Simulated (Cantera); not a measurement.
**Equilibrium for hydrogen reduction and annealing atmospheres: FeS₂ + H₂**

Feed: 1 mol FeS₂, a varied amount of H₂, at 1.00 bar.

Cantera equilibrium calculation (NASA polynomials, part measured and part estimated; ideal gas, pure solids and liquids). Candidate condensed phases: Fe, FeS, FeS₂, S; 8 gas species. FeS: taken at fixed stoichiometry. The numbers say what is thermodynamically allowed, not how fast it happens.

### Question
Map the stable condensed phases over T = 823, 873, 923, 973, 1023, 1073, 1123, 1173, 1223, 1273, 1323, 1373, 1423 K and n(H₂) in mol = 0.56, 0.75, 1, 1.4, 1.8, 2.5, 3.4, 4.5.

### Answer
```
T in K \ n(H₂) in mol
         0.56 0.75    1  1.4  1.8  2.5  3.4  4.5
   1423     A    A    A    A    A    A    A    A
   1373     A    A    A    A    A    A    A    A
   1323     A    A    A    A    A    A    A    A
   1273     A    A    A    A    A    A    A    A
   1223     A    A    A    A    A    A    A    A
   1173     A    A    A    A    A    A    A    A
   1123     A    A    A    A    A    A    A    A
   1073     A    A    A    A    A    A    A    A
   1023     A    A    A    A    A    A    A    A
    973     B    A    A    A    A    A    A    A
    923     B    B    A    A    A    A    A    A
    873     B    B    B    A    A    A    A    A
    823     B    B    B    A    A    A    A    A
```
A: FeS; B: FeS + FeS₂.
